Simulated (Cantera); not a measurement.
Feed: 1 mol C₂H₄, 0.047 mol O₂, 13 mol N₂, equilibrated at 600 K and 0.100 bar.

Cantera equilibrium calculation (NASA polynomials, part measured and part estimated; ideal gas, pure solids and liquids). The numbers say what is thermodynamically allowed, not how fast it happens.

```json
[
 {"species": "N₂", "before": "0.897", "after": "0.792"},
 {"species": "H", "before": "<1e-9", "after": "0.0924"},
 {"species": "H₂", "before": "0.0612", "after": "0.0549"},
 {"species": "HCN", "before": "<1e-9", "after": "0.0365"},
 {"species": "CH₄", "before": "0.0353", "after": "2.55e-8"},
 {"species": "HNC", "before": "<1e-9", "after": "0.00648"},
 {"species": "H₂O", "before": "0.00616", "after": "<1e-9"},
 {"species": "CN", "before": "<1e-9", "after": "0.00590"},
 {"species": "C₂H₂ (acetylene)", "before": "<1e-9", "after": "0.00273"},
 {"species": "C₃", "before": "<1e-9", "after": "0.00137"},
 {"species": "C₂H", "before": "<1e-9", "after": "0.000707"},
 {"species": "C(graphite), mol", "before": "1.49", "after": "0.921"}
]
```
Gas species are given as mole fractions.

Question: What was changed between the two runs?
A) temperature from 600 K to 2925 K
B) temperature from 600 K to 1475 K
C) pressure from 0.100 bar to 1 atm
D) C₂H₄ replaced by toluene

Answer: A, temperature from 600 K to 2925 K
